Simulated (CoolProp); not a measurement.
The fluid at 296.63 K and 12.7 MPa is throttled through a valve to 4.07 MPa with no heat exchange. The same conditions are run with several fluids, on thermodynamics alone (safety and materials aside).

Values from CoolProp's reference Helmholtz-energy equation of state of each fluid (CHF3 (R23): Penoncello 2003; R22: Kamei 1995; trans-2-butene: Lemmon 2005; R143a: Lemmon and Jacobsen 2000; R1234ze(E): Thol 2016).

| fluid | temperature change (K) | final density (kg/m³) |
|---|---|---|
| CHF3 (R23) | -7.8 | 900 |
| R22 | +1.1 | 1210 |
| trans-2-butene | +2.9 | 603 |
| R143a | +0.1 | 961 |
| R1234ze(E) | +1.6 | 1180 |
